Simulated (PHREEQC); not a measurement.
0.011 g of hydrous ferric oxide (600 m²/g; 0.2 weak and 0.005 strong sites per Fe, Dzombak-Morel constants, diffuse double layer) in 1 kg of water with 0.3 mol/kgw of an inert sodium salt and 0.0063 mmol/kgw ZnCl2 and 0.0058 mmol/kgw CdCl2, at 25 °C; the pH is set by adding NaOH or the inert anion's acid. Oxygen is held at 0.21 atm. No CO2 enters from the air. Nothing may precipitate in this run.

Equilibrium calculation in PHREEQC: ion-association model, wateq4f.dat.

```csv
pH,Zn sorbed (%),Cd sorbed (%),surface charge σ (C/m²),surface potential ψ (mV)
4,0.0,0.0,0.349,123
4.38,0.0,0.0,0.328,120
4.75,0.0,0.0,0.296,115
5.12,0.1,0.0,0.255,107
5.5,0.5,0.1,0.211,98
5.88,1.9,0.6,0.167,87
6.25,4.7,1.4,0.130,75
6.62,8.1,2.3,0.098,62
7,13.9,3.3,0.071,49
7.38,28.2,6.2,0.050,37
7.75,50.1,13.0,0.037,28
8.12,69.6,25.4,0.027,21
8.5,80.5,43.9,0.018,14
8.88,81.8,64.5,0.007,6
9.25,75.4,82.0,-0.006,-5
9.62,65.8,92.9,-0.023,-18
10,55.6,97.5,-0.045,-34
```

Complexes and solids missing from the database can't appear.
